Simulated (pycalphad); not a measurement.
## The Al-Cr system

CALPHAD calculation (pycalphad, COST 507 light-alloy database (1999)), 1 atm. The database dates from 1999; later assessments differ in places, in temperatures and in the compounds included. Kinetics are ignored, which matters at the lower temperatures.

Phases 1 to 3 are ordered by rising Cr content. The map covers 227 °C to 2127 °C; reactions that its mapper missed or could not classify are not listed.

| reaction on cooling | T (°C) | Cr in phase 1 (at.%) | Cr in phase 2 (at.%) | Cr in phase 3 (at.%) |
|---|---|---|---|---|
| LIQUID + BCC_A2 → AL8CR5_H | [?] | 38.3 | 38.5 | 55.8 |
| LIQUID + AL8CR5_H → AL9CR4_H | 1170.0 | 22.5 | 30.8 | 38.5 |
| LIQUID + AL9CR4_L → AL4CR | 1024.9 | 13.7 | 20.0 | 30.8 |
| LIQUID + AL4CR → AL11CR2 | 941.4 | 6.6 | 15.4 | 20.0 |
| BCC_A2 → AL8CR5_L + ALCR2 | [?] | 38.5 | 63.3 | 66.7 |
| LIQUID + AL13CR2 → FCC_A1 | 661.7 | 0.15 | 0.35 | 13.3 |

### Question
Some entries are withheld; supply them.

### Answer

- LIQUID + BCC_A2 → AL8CR5_H, T (°C): 1323.9
- BCC_A2 → AL8CR5_L + ALCR2, T (°C): 866.2

Database names, with the compositions (at.%) that they take in these runs: AL8CR5_H: Al 62 Cr 38; AL9CR4_H: Al 69 Cr 31; AL8CR5_L: Al 62 Cr 38; AL9CR4_L: Al 69 Cr 31; AL4CR: Al 80 Cr 20; AL11CR2: Al 85 Cr 15; ALCR2: Cr 67 Al 33; AL13CR2: Al 87 Cr 13. FCC_A1 is fcc; BCC_A2 is bcc.
